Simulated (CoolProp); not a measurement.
A single-stage vapour-compression cycle with the fluid: evaporating at 211.15 K (dew point), condensing at 243.15 K (bubble point), superheat 0 K, subcooling 0 K, compressor efficiency 0.9, no pressure losses. The same conditions are run with several fluids, on thermodynamics alone (safety and materials aside).

Model: reference Helmholtz-energy equation of state of each fluid (CHF3 (R23): Penoncello 2003; C3F8 (R218): Lemmon 2006; ethylene: Smukala 2000; propylene: Lemmon 2013; R507A: Lemmon 2003; R407C: Lemmon 2003), in CoolProp. Blends and air are pseudo-pure fits.

```csv
fluid,cooling COP,pressure ratio,discharge temperature (K),refrigerating effect (kJ/kg),volumetric capacity (kJ/m³)
CHF3 (R23),4.97,3.54,273.6,179,2210
C3F8 (R218),4.95,4.96,243.2,83.2,251
ethylene,4.70,2.76,273.4,320,4120
propylene,5.28,4.23,269.2,384,471
R507A,5.21,4.67,258.4,167,440
R407C,4.15,7.68,285.0,216,262
```

The compression ends wet for: C3F8 (R218).
